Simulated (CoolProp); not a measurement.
The fluid at 273.74 K and 0.113 MPa flows at 0.22 m/s in a round tube of 100 mm bore and 0.25 µm roughness, fully developed (64/Re and Nu = 3.66 if laminar; Colebrook and Gnielinski if turbulent). The same conditions are run with several fluids, on thermodynamics alone (safety and materials aside).

Computed with CoolProp (reference Helmholtz-energy equation of state of each fluid (CF4 (R14): Platzer 1990; propylene: Lemmon 2013; CHF3 (R23): Penoncello 2003; R13: Platzer 1990; normal hydrogen: Leachman 2009)). The equations of Platzer and Polt are older, rougher fits.

```json
[
 {"fluid": "CF4 (R14)", "Reynolds number": "6040", "Darcy friction factor": "0.0354", "pressure drop (Pa/m)": "0.0377", "heat-transfer coefficient (W/(m² K))": "2.77", "mass flow (kg/h)": "27.3"},
 {"fluid": "propylene", "Reynolds number": "6000", "Darcy friction factor": "___", "pressure drop (Pa/m)": "0.0183", "heat-transfer coefficient (W/(m² K))": "2.94", "mass flow (kg/h)": "13.3"},
 {"fluid": "CHF3 (R23)", "Reynolds number": "___", "Darcy friction factor": "0.0361", "pressure drop (Pa/m)": "0.0308", "heat-transfer coefficient (W/(m² K))": "___", "mass flow (kg/h)": "___"},
 {"fluid": "R13", "Reynolds number": "8740", "Darcy friction factor": "0.0320", "pressure drop (Pa/m)": "0.0407", "heat-transfer coefficient (W/(m² K))": "2.93", "mass flow (kg/h)": "___"},
 {"fluid": "normal hydrogen", "Reynolds number": "262", "Darcy friction factor": "0.244", "pressure drop (Pa/m)": "0.00591", "heat-transfer coefficient (W/(m² K))": "6.36", "mass flow (kg/h)": "0.622"}
]
```

Q: What belongs in the gaps?

A: 
- propylene, Darcy friction factor: 0.0355
- CHF3 (R23), Reynolds number: 5640
- CHF3 (R23), heat-transfer coefficient (W/(m² K)): 2.32
- CHF3 (R23), mass flow (kg/h): 21.9
- R13, mass flow (kg/h): 32.7

Transport values come from each fluid's own correlations; those of CF4 (R14), propylene, R13 are estimates that may be off by 10 % or more.
